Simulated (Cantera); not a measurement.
Cantera run:

```python
import numpy as np
import cantera as ct

gas_names = """
    C CF CF2 CF3 CF4 C2 C2F2 C2F4 C3 C4 C5 F F2
""".split()
cond_names = """
    C(gr)
""".split()


def load(file, names, dense=False):
    # The tables refer to 1 bar. Condensed volumes are neglected.
    table = {s.name: s for s in ct.Species.list_from_file(file)}
    out = []
    for n in names:
        d = dict(table[n].input_data)
        d["thermo"] = dict(d["thermo"], **{"reference-pressure": 1e5})
        if dense:
            d["equation-of-state"] = {"model": "constant-volume", "density": "1e6 g/cm^3"}
        out.append(ct.Species.from_dict(d))
    return out


gas = ct.Solution(thermo="ideal-gas", species=load("nasa_gas.yaml", gas_names))
cond = {s.name: ct.Solution(thermo="fixed-stoichiometry", species=[s], name=s.name)
        for s in load("nasa_condensed.yaml", cond_names, dense=True)}
atoms = {
    'C2F6': {'C': 2, 'F': 6},
    'F2': {'F': 2},
}
top_T = {'C(gr)': 4500}  # K; cautious upper limits of use, not melting points


def equilibrate(T, P, feed):
    n = {}
    for name, mol in feed.items():
        for a, k in atoms[name].items():
            n[a] = n.get(a, 0.0) + k * mol
    gas.TPX = T, P, n
    mass = sum(n.values()) * gas.mean_molecular_weight
    gas.equilibrate("TP")
    valid = [c for c in cond.values() if c.min_temp <= T <= top_T.get(c.name, c.max_temp)]
    mix = ct.Mixture([(gas, mass / gas.mean_molecular_weight)] + [(c, 0.0) for c in valid])
    mix.T, mix.P = T, P
    mix.equilibrate("TP", solver="vcs", rtol=1e-11, max_steps=5000)
    return mix


results = []
feed = {'C2F6': 1, 'F2': 2.7}  # mol
P = 180  # Pa
for T in [2775, 2825, 2875, 2925, 2975, 3025, 3075, 3125, 3175, 3225, 3275, 3325, 3375, 3425]:
    mix = equilibrate(T, P, feed)
    results.append((T, P, feed, dict(zip(mix.species_names, mix.species_moles))))

top = {s: max(r[3][s] / sum(r[3][g] for g in gas_names) for r in results) for s in gas_names}
cols = sorted((s for s in top if top[s] > 1e-06), key=lambda s: -top[s])[:9]
seen = [c for c in cond_names if any(r[3].get(c, 0) > 1e-12 for r in results)]
print("log10 of partial pressures in bar; condensed amounts in mol")
print(f"{'T/K':>10s}" + "".join(f"{s[:9]:>10s}" for s in cols + seen))
for T, P, feed, n in results:
    ng = sum(n[g] for g in gas_names)
    print(f"{T:10.4g}" + "".join(f"{np.log10(max(n[s] / ng * P / 1e5, 1e-99)):10.3f}" for s in cols)
          + "".join(f"{n.get(c, 0):10.4g}" for c in seen))
```

Output:

```
log10 of partial pressures in bar; condensed amounts in mol
       T/K         F         C        CF       CF2        C3        C2        C5        C4       CF3     C(gr)
      2775    -2.794    -5.301    -3.952    -4.288    -4.635    -5.648    -6.693    -7.407    -7.393     0.476
      2825    -2.801    -5.063    -3.906    -4.424    -4.368    -5.377    -6.350    -7.069    -7.656   0.01615
      2875    -2.798    -4.908    -3.926    -4.610    -4.331    -5.262    -6.387    -7.037    -7.957         0
      2925    -2.796    -4.764    -3.953    -4.797    -4.315    -5.164    -6.455    -7.032    -8.255         0
      2975    -2.795    -4.628    -3.983    -4.983    -4.310    -5.076    -6.539    -7.042    -8.549         0
      3025    -2.794    -4.501    -4.017    -5.168    -4.316    -4.999    -6.637    -7.064    -8.839         0
      3075    -2.794    -4.381    -4.053    -5.351    -4.332    -4.930    -6.749    -7.100    -9.125         0
      3125    -2.795    -4.269    -4.093    -5.534    -4.359    -4.872    -6.877    -7.150    -9.407         0
      3175    -2.796    -4.164    -4.136    -5.716    -4.398    -4.824    -7.021    -7.215    -9.686         0
      3225    -2.797    -4.068    -4.183    -5.898    -4.450    -4.787    -7.186    -7.297    -9.963         0
      3275    -2.799    -3.980    -4.235    -6.082    -4.519    -4.764    -7.376    -7.401   -10.238         0
      3325    -2.801    -3.902    -4.293    -6.268    -4.606    -4.754    -7.593    -7.528   -10.513         0
      3375    -2.803    -3.834    -4.357    -6.456    -4.714    -4.760    -7.842    -7.683   -10.788         0
      3425    -2.806    -3.776    -4.428    -6.648    -4.843    -4.783    -8.126    -7.866   -11.064         0
```

These are equilibrium values from Cantera (NASA tables, ideal gas, pure condensed phases), not measurements of a reactor. The feed counts by its element totals alone.
